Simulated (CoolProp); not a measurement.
A single-stage vapour-compression cycle with CF3OCH3 (HFE-143m): evaporating at 257.15 K (dew point), condensing at 292.15 K (bubble point), superheat 5 K, subcooling 8 K, compressor efficiency 0.9, no pressure losses. Each further row changes one setting.

Values from CoolProp's reference Helmholtz-energy equation of state, Akasaka 2012.

| case | cooling COP | pressure ratio | discharge temperature (K) | refrigerating effect (kJ/kg) | volumetric capacity (kJ/m³) |
|---|---|---|---|---|---|
| as stated | ? | 3.44 | 302.4 | 176 | 1200 |
| evaporating temperature 262.15 K | ? | 2.82 | ? | ? | ? |
| condensing temperature 287.15 K | ? | ? | 297.0 | 183 | 1240 |
| subcooling 13 K | 6.27 | 3.44 | 302.4 | 183 | 1240 |
| superheat 15 K | 6.05 | 3.44 | 312.5 | ? | 1200 |
| compressor efficiency 0.8 | 5.36 | 3.44 | 305.9 | 176 | 1200 |

Problem. Complete the blanks.

Solution. 
- as stated, cooling COP: 6.03
- evaporating temperature 262.15 K, cooling COP: 7.32
- evaporating temperature 262.15 K, discharge temperature (K): 301.3
- evaporating temperature 262.15 K, refrigerating effect (kJ/kg): 180
- evaporating temperature 262.15 K, volumetric capacity (kJ/m³): 1470
- condensing temperature 287.15 K, cooling COP: 7.20
- condensing temperature 287.15 K, pressure ratio: 2.94
- superheat 15 K, refrigerating effect (kJ/kg): 185
